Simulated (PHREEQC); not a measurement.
Part of a PHREEQC output (ion-association model, phreeqc.dat) (species under 1e-09 mol/kgw left out):

```
Initial solution 1.

-----------------------------Solution composition------------------------------

	Elements           Molality       Moles

	K                 4.800e-03   4.800e-03
	N(-3)             2.400e-01   2.400e-01
	P                 4.800e-03   4.800e-03

----------------------------Description of solution----------------------------

                                       pH  =  11.048      Charge balance
                                       pe  =   4.000
    Specific Conductance (µS/cm,  20°C)  = 1186
                        Density (g/cm³)  =   0.99715
                               Volume (L)  =   1.00763
                        Activity of water  =   0.996
                 Ionic strength (mol/kgw)  =   1.637e-02
                       Mass of water (kg)  =   1.000e+00
                 Total alkalinity (eq/kg)  =   2.400e-01
                       Temperature (°C)  =  20.00
                  Electrical balance (eq)  =   4.606e-16
 Percent error, 100*(Cat-|An|)/(Cat+|An|)  =   0.00
                               Iterations  =  11
                                  Total H  = 1.117438e+02
                                  Total O  = 5.552628e+01

----------------------------Distribution of species----------------------------

                                               Log       Log       Log    mole V
   Species          Molality    Activity  Molality  Activity     Gamma  cm³/mol

   OH-             8.666e-04   7.610e-04    -3.062    -3.119    -0.056     -4.23
   H2O             5.551e+01   9.957e-01     1.744    -0.002     0.000     18.05
K             4.800e-03
   K+              4.775e-03   4.196e-03    -2.321    -2.377    -0.056      8.92
   KHPO4-          2.478e-05   2.194e-05    -4.606    -4.659    -0.053     38.59
N(-3)         2.400e-01
   NH3             2.339e-01   2.348e-01    -0.631    -0.629     0.002     24.19
   NH4+            6.051e-03   5.287e-03    -2.218    -2.277    -0.059     17.87
P             4.800e-03
   HPO4-2          4.390e-03   2.682e-03    -2.358    -2.571    -0.214      7.20
   PO4-3           3.846e-04   1.220e-04    -3.415    -3.914    -0.499    -22.04
   KHPO4-          2.478e-05   2.194e-05    -4.606    -4.659    -0.053     38.59
   H2PO4-          4.496e-07   3.981e-07    -6.347    -6.400    -0.053     33.42

------------------------------Saturation indices-------------------------------

  Phase               SI** log IAP   log K(293 K,   1 atm)

  H2(g)           -30.14    -33.22   -3.09  H2
  H2O(g)           -1.64     -0.00    1.63  H2O
  NH3(g)           -2.53     -0.63    1.90  NH3
  O2(g)           -24.72    -27.58   -2.85  O2

**For a gas, SI = log10(fugacity). Fugacity = pressure * phi / 1 atm.
  For ideal gases, phi = 1.
```

**Question.** What share of the P does its main species hold, and what mean charge does dissolved P carry?

**Answer.** HPO4-2 holds 91 % of the P; over all its species the charge per P is -2.07.

This is a speciation only: nothing precipitates in the calculation. Rows of some solids may be left out of the saturation table. The pe isn't typed and stays at its default of 4, so the indices of metals, sulfur and redox gases mean little.
